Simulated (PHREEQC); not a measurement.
PHREEQC input (ion-association model, phreeqc.dat):

```
SOLUTION 1
  temp 25
  units mol/kgw
  pH 7 charge
  Cl 0.36
  Ca 0.18
  P 0.093
  Na 0.186
  Si 2.1e-06
END
```

Output (species under 1e-12 mol/kgw left out):

```
Initial solution 1.

-----------------------------Solution composition------------------------------

	Elements           Molality       Moles

	Ca                1.800e-01   1.800e-01
	Cl                3.600e-01   3.600e-01
	Na                1.860e-01   1.860e-01
	P                 9.300e-02   9.300e-02
	Si                2.100e-06   2.100e-06

----------------------------Description of solution----------------------------

                                       pH  =   7.437      Charge balance
                                       pe  =   4.000
    Specific Conductance (µS/cm,  25°C)  = 33444
                        Density (g/cm³)  =   1.02484
                               Volume (L)  =   1.00813
                        Activity of water  =   0.987
                 Ionic strength (mol/kgw)  =   5.443e-01
                       Mass of water (kg)  =   1.000e+00
                 Total alkalinity (eq/kg)  =   9.300e-02
                       Temperature (°C)  =  25.00
                  Electrical balance (eq)  =   4.937e-14
 Percent error, 100*(Cat-|An|)/(Cat+|An|)  =   0.00
                               Iterations  =   9
                                  Total H  = 1.111054e+02
                                  Total O  = 5.587823e+01

----------------------------Distribution of species----------------------------

                                               Log       Log       Log    mole V
   Species          Molality    Activity  Molality  Activity     Gamma  cm³/mol

   OH-             4.367e-07   2.733e-07    -6.360    -6.563    -0.204     -2.85
   H+              4.801e-08   3.657e-08    -7.319    -7.437    -0.118      0.00
   H2O             5.551e+01   9.873e-01     1.744    -0.006     0.000     18.07
Ca            1.800e-01
   Ca+2            1.124e-01   2.883e-02    -0.949    -1.540    -0.591    -16.80
   CaHPO4          5.871e-02   6.655e-02    -1.231    -1.177     0.054     (0)
   CaPO4-          6.267e-03   4.306e-03    -2.203    -2.366    -0.163     (0)
   CaH2PO4+        2.662e-03   1.829e-03    -2.575    -2.738    -0.163     (0)
   CaOH+           1.756e-07   1.292e-07    -6.755    -6.889    -0.133     (0)
Cl            3.600e-01
   Cl-             3.600e-01   2.319e-01    -0.444    -0.635    -0.191     18.72
Na            1.860e-01
   Na+             1.844e-01   1.322e-01    -0.734    -0.879    -0.145     -0.60
   NaHPO4-         1.579e-03   1.085e-03    -2.802    -2.965    -0.163     72.27
P             9.300e-02
   CaHPO4          5.871e-02   6.655e-02    -1.231    -1.177     0.054     (0)
   HPO4-2          2.017e-02   4.209e-03    -1.695    -2.376    -0.681      9.38
   CaPO4-          6.267e-03   4.306e-03    -2.203    -2.366    -0.163     (0)
   H2PO4-          3.608e-03   2.479e-03    -2.443    -2.606    -0.163     34.49
   CaH2PO4+        2.662e-03   1.829e-03    -2.575    -2.738    -0.163     (0)
   NaHPO4-         1.579e-03   1.085e-03    -2.802    -2.965    -0.163     72.27
   PO4-3           2.721e-06   5.190e-08    -5.565    -7.285    -1.720    -17.78
   H3PO4           1.177e-08   1.335e-08    -7.929    -7.875     0.054     47.41
Si            2.100e-06
   H4SiO4          2.085e-06   2.364e-06    -5.681    -5.626     0.054     52.08
   H3SiO4-         1.480e-08   9.531e-09    -7.830    -8.021    -0.191     28.64

------------------------------Saturation indices-------------------------------

  Phase               SI** log IAP   log K(298 K,   1 atm)

  Chalcedony       -2.06     -5.62   -3.55  SiO2
  H2(g)           -22.92    -26.02   -3.10  H2
  H2O(g)           -1.51     -0.01    1.50  H2O
  Halite           -3.08     -1.51    1.57  NaCl
  Hydroxyapatite   18.34     14.91   -3.42  Ca5(PO4)3OH
  O2(g)           -37.45    -40.34   -2.89  O2
  Quartz           -1.63     -5.62   -3.98  SiO2
  SiO2(a)          -2.90     -5.62   -2.71  SiO2

**For a gas, SI = log10(fugacity). Fugacity = pressure * phi / 1 atm.
  For ideal gases, phi = 1.
```

This is a speciation only: nothing precipitates in the calculation. Saturation is exceeded, for instance for Hydroxyapatite; the values hold only as long as no solid forms. Rows of some solids may be left out of the saturation table. The pe isn't typed and stays at its default of 4, so the indices of metals, sulfur and redox gases mean little.
